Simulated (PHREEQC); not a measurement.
# Ultrapure water in contact with air or piping: speciation

A made-up water analysis in mg/L, 20 °C, pH 5.77, pe 8.9:

```csv
constituent,mg/L
Na,0.208
K,0.209
Ca,0.355
Mg,0.254
Cl,0.119
S(6) as SO4,1.17
Alkalinity as HCO3,1.43
Pb,0.00958
Si as SiO2,0.00215
F,0.0255
B,0.00621
Zn,0.00296
```

Na is adjusted to close the charge balance.
Valence states are taken as typed.

All values are PHREEQC results (ion-association model, wateq4f.dat), not measurements.

Q: Give the saturation index SI = log(IAP/K) of SiO2(a) (SiO2), Quartz (SiO2), before anything precipitates. Which could form?

A: SiO2(a) -4.69; Quartz -3.39. All of them are undersaturated. (pH 5.77.)

SiF6-2 is the database's only silicon fluoride. Real BF4- forms and hydrolyses slowly; the run takes it at equilibrium.
